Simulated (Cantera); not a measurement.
# Reactions in the system H-Hg-O

Source: NASA polynomial tables (part measured, part estimated), evaluated in Cantera. Values are per mole of reaction as written; species without (g) are pure solids or liquids, kept so even where they would boil at 1 bar.

3 HgO = 3 Hg + O3(g)

```tsv
T (K)	ΔH° (kJ)	ΔS° (J/K)	ΔG° (kJ)	log10 K
523	409.9	246.0	281.2	-28.09
573	408.5	243.4	269.0	-24.52
623	406.9	240.9	256.9	-21.54
673	405.3	238.4	244.9	-19.01
723	403.6	235.9	233.0	-16.84
773	401.9	233.6	221.3	-14.95
```

HgO + H2(g) = H2O(g) + Hg

| T (K) | ΔH° (kJ) | ΔS° (J/K) | ΔG° (kJ) | log10 K |
|---|---|---|---|---|
| 523 | -154.6 | 55.2 | -183.5 | 18.32 |
| 573 | -155.6 | 53.4 | -186.2 | 16.97 |
| 623 | -156.6 | 51.8 | -188.8 | 15.83 |
| 673 | -157.6 | 50.2 | -191.4 | 14.85 |
| 723 | -158.6 | 48.7 | -193.8 | 14.00 |
| 773 | -159.7 | 47.3 | -196.2 | 13.26 |
